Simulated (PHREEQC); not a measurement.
0.073 mol of Pyrite (FeS2) reacts with 1 kg of water holding 2.6 mmol/kgw CO2 at 25 °C by the database's rate law, with log area 0.4 (m² per mol), exponents 0.67, 0.5 (O2) and -0.11 (H+). Oxygen alone is held at its pressure in air (log pO2 = -0.68). CO2 from the air is kept out. No other solid was allowed to form.

All values are PHREEQC results (ion-association model, phreeqc.dat), not measurements.

```csv
time (s),pH,dissolved Fe (mol/kgw),dissolved S (mol/kgw)
1000,4.47,6.00e-8,1.20e-7
1580,4.47,9.49e-8,1.90e-7
2510,4.47,1.51e-7,3.01e-7
3980,4.47,2.39e-7,4.78e-7
6310,4.46,3.79e-7,7.57e-7
10000,4.46,6.00e-7,1.20e-6
15800,4.45,9.47e-7,1.89e-6
25100,4.44,1.50e-6,3.00e-6
39800,4.43,2.38e-6,4.75e-6
63100,4.40,3.75e-6,7.51e-6
100000,4.36,5.92e-6,1.18e-5
158000,4.31,9.28e-6,1.86e-5
251000,4.22,1.46e-5,2.92e-5
398000,4.11,2.27e-5,4.55e-5
631000,3.98,3.53e-5,7.06e-5
1000000,3.83,5.44e-5,0.000109
```

Along this series the solution becomes supersaturated in solids that the run did not let form, among them Fe(OH)3(a).
